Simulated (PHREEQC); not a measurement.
Part of a PHREEQC output (ion-association model, wateq4f.dat) (species under 1e-09 mol/kgw left out):

```
Initial solution 1.

-----------------------------Solution composition------------------------------

	Elements           Molality       Moles

	N(5)              3.200e-01   3.200e-01
	Pb                1.600e-01   1.600e-01

----------------------------Description of solution----------------------------

                                       pH  =   4.212      Charge balance
                                       pe  =   4.000
                        Activity of water  =   0.993
                 Ionic strength (mol/kgw)  =   3.287e-01
                       Mass of water (kg)  =   1.000e+00
                 Total alkalinity (eq/kg)  =  -3.884e-12
                       Temperature (°C)  =  35.00
                  Electrical balance (eq)  =   7.204e-11
 Percent error, 100*(Cat-|An|)/(Cat+|An|)  =   0.00
                               Iterations  =   7
                                  Total H  = 1.110126e+02
                                  Total O  = 5.646630e+01

----------------------------Distribution of species----------------------------

                                               Log       Log       Log    mole V
   Species          Molality    Activity  Molality  Activity     Gamma  cm³/mol

   H+              7.902e-05   6.133e-05    -4.102    -4.212    -0.110      0.00
   H2O             5.551e+01   9.931e-01     1.744    -0.003     0.000     18.12
N(5)          3.200e-01
   NO3-            2.443e-01   1.578e-01    -0.612    -0.802    -0.190     (0)
   PbNO3+          7.570e-02   5.509e-02    -1.121    -1.259    -0.138     (0)
Pb            1.600e-01
   Pb+2            8.415e-02   2.361e-02    -1.075    -1.627    -0.552     (0)
   PbNO3+          7.570e-02   5.509e-02    -1.121    -1.259    -0.138     (0)
   Pb2OH+3         6.878e-05   3.940e-06    -4.163    -5.405    -1.242     (0)
   PbOH+           1.024e-05   7.454e-06    -4.990    -5.128    -0.138     (0)

------------------------------Saturation indices-------------------------------

  Phase               SI** log IAP   log K(308 K,   1 atm)

  H2(g)           -16.42    -19.62   -3.19  H2
  H2O(g)           -1.26     -0.00    1.26  H2O
  Litharge         -5.54      6.79   12.33  PbO
  Massicot         -5.72      6.79   12.51  PbO
  Minium          -34.44     36.81   71.25  Pb3O4
  O2(g)           -47.07    -50.03   -2.96  O2
  Pb(OH)2          -1.03      6.79    7.82  Pb(OH)2
  Pb2O(OH)2       -12.61     13.59   26.20  PbO:Pb(OH)2
  Pb2O3           -31.03     30.01   61.04  Pb2O3
  PbMetal         -13.91     -9.63    4.28  Pb
  PbO:0.3H2O       -6.19      6.79   12.98  PbO:0.33H2O
  Plattnerite     -24.40     23.22   47.62  PbO2

**For a gas, SI = log10(fugacity). Fugacity = pressure * phi / 1 atm.
  For ideal gases, phi = 1.
```

Question: What share of the N does its main species hold, and what mean charge does dissolved N carry?

Answer: NO3- holds 76 % of the N; over all its species the charge per N is -0.53.

No solid was allowed to form. Rows of some solids may be left out of the saturation table. The pe isn't typed and stays at its default of 4, so the indices of metals, sulfur and redox gases mean little. Solids whose constants lack an enthalpy keep their 25 °C log K in the table.
